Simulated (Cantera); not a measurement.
Input: 1 mol SiC, a varied amount of H₂O, 20 mol H₂, at 110000 Pa.

Method: chemical equilibrium by Gibbs-energy minimisation in Cantera with the NASA 1993 tables (ideal gas, pure condensed phases). Candidate condensed phases: C, C₆H₆, C₇H₈, C₈H₁₈, H₂O, Si, SiC, SiO₂; 123 gas species. Mutual solubility and eutectic melting of coexisting phases are not modelled. The tables hold silica as quartz up to 1696 K and as liquid above; real silica turns to tridymite and cristobalite and melts near 1996 K. Gases not in the tables: Si(OH)₄. Rates play no part.

Problem. What condenses at these points (T in K, n(H₂O) in mol): (2098, 0.016); (1198, 0.0025); (1298, 0.0099); (1598, 0.0013); (1398, 0.004); (998, 0.0013)?

Solution. 
```csv
T (K),n(H₂O) in mol,condensed phases,Si condensed (%)
2098,0.016,SiC,98.9
1198,0.0025,SiC + SiO₂,100.0
1298,0.0099,SiC + SiO₂,100.0
1598,0.0013,SiC,99.9
1398,0.004,SiC + SiO₂,99.9
998,0.0013,Si + SiC + SiO₂,100.0
```
